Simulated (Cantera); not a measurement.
## Adiabatic ignition

An adiabatic, constant-volume homogeneous reactor starts with 8.67 % CH₄, 11.5 % O₂, 79.8 % N₂, equivalence ratio 1.5, at 1225 K and 1.00 bar.

Computed with Cantera and GRI-Mech 3.0 (53 species, 325 reactions).

```
t (s)     T (K)  P (bar)     x CH₄     x O₂    x C₂H₂     x CH₃    x H₂O₂    x CH₂O
--------  -----  -------  --------  -------  --------  --------  --------  --------
4.00e-6    1225     1.00    0.0867    0.115    <1e-12   3.10e-9  4.19e-12  4.59e-12
1.19e-5    1225     1.00    0.0867    0.115    <1e-12   9.39e-9  3.66e-11  4.24e-11
3.56e-5    1225     1.00    0.0867    0.115    <1e-12   2.86e-8  3.08e-10  3.89e-10
0.000106   1225    1.000    0.0867    0.115    <1e-12   8.97e-8   2.31e-9   3.64e-9
0.000317   1225    1.000    0.0867    0.115    <1e-12   3.18e-7   1.31e-8   3.79e-8
0.000948   1225    1.000    0.0867    0.115    <1e-12   1.45e-6   4.28e-8   5.08e-7
0.00283    1225     1.00    0.0867    0.115  1.71e-12   5.75e-6   4.88e-8   7.08e-6
0.00844    1225     1.00    0.0866    0.115  1.23e-10   8.35e-6   7.57e-8   4.47e-5
0.0252     1228     1.00    0.0862    0.115   4.96e-9   1.33e-5   2.46e-7  0.000212
0.0752     2449     2.12  1.13e-12  5.20e-5    <1e-12  1.27e-12   7.40e-9   2.51e-9
0.224      2448     2.12  1.15e-12  5.13e-5    <1e-12  1.29e-12   7.33e-9   2.51e-9
0.670      2448     2.12  1.15e-12  5.13e-5    <1e-12  1.29e-12   7.33e-9   2.51e-9
2.00       2448     2.12  1.15e-12  5.13e-5    <1e-12  1.29e-12   7.33e-9   2.51e-9
```
x: mole fraction; the columns are a selection and need not sum to one.

| Item | Value |
|---|---|
| time of steepest temperature rise | 69.3 ms |
| temperature at 2.00 s | 2448 K |
| equilibrium temperature | 2448 K |
| x(CH₄) at 2.00 s | 1.15e-12 (gas-phase equilibrium 1.31e-12) |
| x(O₂) at 2.00 s | 5.13e-5 (gas-phase equilibrium 5.13e-5) |
| x(C₂H₂) at 2.00 s | <1e-12 (gas-phase equilibrium <1e-12) |
